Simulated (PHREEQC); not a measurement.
A made-up water analysis in mg/kgw, 25 °C, pH 6.38, pe -1.7:

```
constituent         mg/kgw
------------------  ------
Na                    5540
K                     81.2
Ca                     152
Mg                     347
Cl                    6690
S(6) as SO4           4250
Alkalinity as HCO3   0.306
Ba                    2.75
N(-3) as NH4          59.4
Br                     274
```

Cl is adjusted to close the charge balance.
Valence states are taken as typed.

All values are PHREEQC results (ion-association model, phreeqc.dat), not measurements.

This is a speciation only: nothing precipitates in the calculation.

**Question.** Predict the ionic strength, activity of water.

**Answer.** ionic strength 0.304 mol/kgw; activity of water 0.992.

**Question.** In which forms is S present?

**Answer.** SO4-2 67 %, NaSO4- 20 %, MgSO4 11 %, CaSO4 2.2 %, NH4SO4- 0.6 % of the S.

The solution is supersaturated, for example in Barite, so a real one may precipitate; this is no full list. Complexes and solids missing from the database can't appear.
